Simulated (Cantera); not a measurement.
# Silicon oxide and oxynitride deposition: TEOS + O2 + N2 + NO

Feed: 1 mol TEOS, 1.1 mol O2, 2.1 mol N2, 3.1 mol NO.

These are equilibrium values from Cantera (NASA tables, ideal gas, pure condensed phases), not measurements of a reactor. Candidate condensed phases: C, C6H6, C7H8, C8H18, H2O, Si, SiC, SiO2, Si2N2O, Si3N4; 151 gas species. The feed counts by its element totals alone. Mutual solubility and eutectic melting of coexisting phases are not modelled. The tables hold silica as quartz up to 1696 K and as liquid above; real silica turns to tridymite and cristobalite and melts near 1996 K. Rates play no part.

Map the stable condensed phases over T = 925, 975, 1025, 1075, 1125, 1175, 1225, 1275, 1325, 1375, 1425, 1475, 1525 K and P in Pa = 5, 13, 36, 98, 260, 710, 1900, 5100, 14000, 37000, 100000.


```
T in K \ P in Pa
              5     13     36     98    260    710   1900   5100  14000  37000 100000
   1525       A      A      A      A      B      B      B      B      B      B      C
   1475       A      A      A      B      B      B      B      B      B      D      C
   1425       A      A      B      B      B      B      B      B      B      C      C
   1375       A      B      B      B      B      B      B      B      C      C      C
   1325       B      B      B      B      B      B      B      C      C      C      C
   1275       B      B      B      B      B      B      C      C      C      C      C
   1225       B      B      B      B      B      C      C      C      C      C      C
   1175       B      B      B      B      C      C      C      C      C      C      C
   1125       B      B      B      C      C      C      C      C      C      C      C
   1075       B      D      C      C      C      C      C      C      C      C      C
   1025       C      C      C      C      C      C      C      C      C      C      C
    975       C      C      C      C      C      C      C      C      C      C      C
    925       C      C      C      C      C      C      C      C      C      C      C
```
A: SiO2; B: SiO2 + Si2N2O; C: C + SiO2; D: C + SiO2 + Si2N2O.
